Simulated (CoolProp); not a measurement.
A single-stage vapour-compression cycle with the fluid: evaporating at 286.15 K (dew point), condensing at 350.15 K (bubble point), superheat 5 K, subcooling 8 K, compressor efficiency 0.65, no pressure losses. The same conditions are run with several fluids, on thermodynamics alone (safety and materials aside).

The numbers come from the reference Helmholtz-energy equation of state of each fluid (ammonia: Gao 2020; propylene: Lemmon 2013; sulfur dioxide: Gao 2016; R142b: Lemmon 2006; R1234yf: Lemmon 2022; R113: Marx 1992) in CoolProp.

```csv
fluid,cooling COP,pressure ratio,discharge temperature (K),refrigerating effect (kJ/kg),volumetric capacity (kJ/m³)
ammonia,___,5.69,483.9,950,4970
propylene,1.88,___,___,___,3530
sulfur dioxide,2.34,6.52,483.8,292,2090
R142b,2.23,5.64,374.7,138,1410
R1234yf,1.78,___,___,76.7,1980
R113,2.35,___,362.1,106,227
```

Q: What belongs in the gaps?

A: 
- ammonia, cooling COP: 2.25
- propylene, pressure ratio: 4.16
- propylene, discharge temperature (K): 381.9
- propylene, refrigerating effect (kJ/kg): 205
- R1234yf, pressure ratio: 4.93
- R1234yf, discharge temperature (K): 362.4
- R113, pressure ratio: 8.95
